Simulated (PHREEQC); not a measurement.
Part of a PHREEQC output (ion-association model, wateq4f.dat) (species under 1e-09 mol/kgw left out):

```
Initial solution 1.

-----------------------------Solution composition------------------------------

	Elements           Molality       Moles

	C(4)              3.238e-04   3.238e-04  Equilibrium with CO2(g)
	Cu(2)             6.300e-02   6.300e-02
	Na                3.000e-03   3.000e-03
	S(6)              1.315e-01   1.315e-01

----------------------------Description of solution----------------------------

                                       pH  =   1.296      Charge balance
                                       pe  =   4.000
                        Activity of water  =   0.996
                 Ionic strength (mol/kgw)  =   2.183e-01
                       Mass of water (kg)  =   1.000e+00
                 Total alkalinity (eq/kg)  =  -1.340e-01
                       Total CO2 (mol/kg)  =   3.238e-04
                       Temperature (°C)  =  25.00
                  Electrical balance (eq)  =  -3.798e-10
 Percent error, 100*(Cat-|An|)/(Cat+|An|)  =  -0.00
                               Iterations  =  10
                                  Total H  = 1.111464e+02
                                  Total O  = 5.603286e+01

----------------------------Distribution of species----------------------------

                                               Log       Log       Log    mole V
   Species          Molality    Activity  Molality  Activity     Gamma  cm³/mol

   H+              6.371e-02   5.060e-02    -1.196    -1.296    -0.100      0.00
   H2O             5.551e+01   9.960e-01     1.744    -0.002     0.000     18.07
C(4)          3.238e-04
   CO2             3.238e-04   3.405e-04    -3.490    -3.468     0.022     (0)
   CuHCO3+         2.464e-08   1.831e-08    -7.608    -7.737    -0.129     (0)
   HCO3-           4.024e-09   2.981e-09    -8.395    -8.526    -0.130     (0)
Cu(2)         6.300e-02
   Cu+2            3.842e-02   1.226e-02    -1.415    -1.912    -0.496     (0)
   CuSO4           2.458e-02   2.585e-02    -1.609    -1.588     0.022     (0)
   CuHCO3+         2.464e-08   1.831e-08    -7.608    -7.737    -0.129     (0)
   CuOH+           3.389e-09   2.412e-09    -8.470    -8.618    -0.148     (0)
Na            3.000e-03
   Na+             2.853e-03   2.108e-03    -2.545    -2.676    -0.131     (0)
   NaSO4-          1.473e-04   1.091e-04    -3.832    -3.962    -0.130     (0)
S(6)          1.315e-01
   HSO4-           7.029e-02   5.081e-02    -1.153    -1.294    -0.141     (0)
   SO4-2           3.648e-02   1.033e-02    -1.438    -1.986    -0.548     (0)
   CuSO4           2.458e-02   2.585e-02    -1.609    -1.588     0.022     (0)
   NaSO4-          1.473e-04   1.091e-04    -3.832    -3.962    -0.130     (0)

------------------------------Saturation indices-------------------------------

  Phase               SI** log IAP   log K(298 K,   1 atm)

  Antlerite       -10.83     -2.54    8.29  Cu3(OH)4SO4
  Azurite         -21.36    -17.61    3.75  Cu3(OH)2(CO3)2
  Brochantite     -17.21     -1.87   15.34  Cu4(OH)6SO4
  Chalcanthite     -1.27     -3.91   -2.64  CuSO4:5H2O
  CO2(g)           -2.00     -3.47   -1.47  CO2
  Cu(OH)2          -7.96      0.68    8.64  Cu(OH)2
  CuCO3            -9.84    -19.47   -9.63  CuCO3
  CuOCuSO4        -14.75     -3.22   11.53  CuO:CuSO4
  CuSO4            -6.91     -3.90    3.01  CuSO4
  H2(g)           -10.59    -13.74   -3.15  H2
  H2O(g)           -1.51     -0.00    1.51  H2O
  Langite         -18.66     -1.87   16.79  Cu4(OH)6SO4:H2O
  Malachite       -13.61     -8.46    5.15  Cu2(OH)2CO3
  Mirabilite       -6.24     -7.36   -1.11  Na2SO4:10H2O
  Nahcolite       -10.65    -11.20   -0.55  NaHCO3
  Natron          -21.62    -22.93   -1.31  Na2CO3:10H2O
  O2(g)           -62.01    -64.90   -2.89  O2
  Tenorite         -6.94      0.68    7.62  CuO
  Thenardite       -7.16     -7.34   -0.18  Na2SO4
  Thermonatrite   -23.04    -22.91    0.12  Na2CO3:H2O
  Trona           -33.32    -34.12   -0.80  NaHCO3:Na2CO3:2H2O

**For a gas, SI = log10(fugacity). Fugacity = pressure * phi / 1 atm.
  For ideal gases, phi = 1.
```

Problem. What share of the Na does its main species hold, and what mean charge does dissolved Na carry?

Solution. Na+ holds 95 % of the Na; over all its species the charge per Na is 0.90.

This is a speciation only: nothing precipitates in the calculation. Complexes and solids missing from the database can't appear. Rows of some solids may be left out of the saturation table. The pe isn't typed and stays at its default of 4, so the indices of metals, sulfur and redox gases mean little.
